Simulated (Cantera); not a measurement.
A perfectly stirred reactor is fed with C2H6 : O2 : N2 = 1 : 3.8 : 14.3 (molar parts), at 1300000 Pa; it is adiabatic with a 400 K inlet, and is followed from long to short residence time, starting on the burning branch (τ in s: 0.33, 0.14, 0.062, 0.027, 0.011, 0.0049, 0.0021, 0.00091, 0.00039, 0.00017, 7.3e-05).

Detailed kinetics in Cantera: GRI-Mech 3.0 (53 species, 325 reactions). The pressure lies above the range GRI-Mech 3.0 was tuned for (to about 10 atm).

x: mole fraction; the columns are a selection and need not sum to one.

```
τ (s)    T (K)   x C2H6    x O2     x HCO  x H2O       x NO2
-------  -----  -------  ------  --------  -----  ----------
0.33      2289  1.04e-8  0.0145  9.28e-10  0.151  (withheld)
0.14      2290  2.44e-8  0.0147   1.60e-9  0.151  (withheld)
0.062     2291  5.46e-8  0.0150   3.08e-9  0.151  (withheld)
0.027     2291  1.24e-7  0.0154   6.54e-9  0.151  (withheld)
0.011     2290  2.98e-7  0.0159   1.54e-8  0.151  (withheld)
0.0049    2285  6.54e-7  0.0164   3.38e-8  0.150  (withheld)
0.0021    2276  1.47e-6  0.0170   7.70e-8  0.150  (withheld)
0.00091   2259  3.22e-6  0.0180   1.73e-7  0.149  (withheld)
0.00039   2233  6.96e-6  0.0196   3.97e-7  0.148  (withheld)
0.00017   2197  1.47e-5  0.0217   9.18e-7  0.146  (withheld)
7.3e-5    2146  3.18e-5  0.0248   2.21e-6  0.144  (withheld)
```

Problem. Fill in the missing entries.

Solution. 
- 0.33, x NO2: 3.68e-6
- 0.14, x NO2: 3.26e-6
- 0.062, x NO2: 2.66e-6
- 0.027, x NO2: 1.97e-6
- 0.011, x NO2: 1.32e-6
- 0.0049, x NO2: 9.33e-7
- 0.0021, x NO2: 6.98e-7
- 0.00091, x NO2: 5.70e-7
- 0.00039, x NO2: 4.73e-7
- 0.00017, x NO2: 3.78e-7
- 7.3e-5, x NO2: 2.81e-7
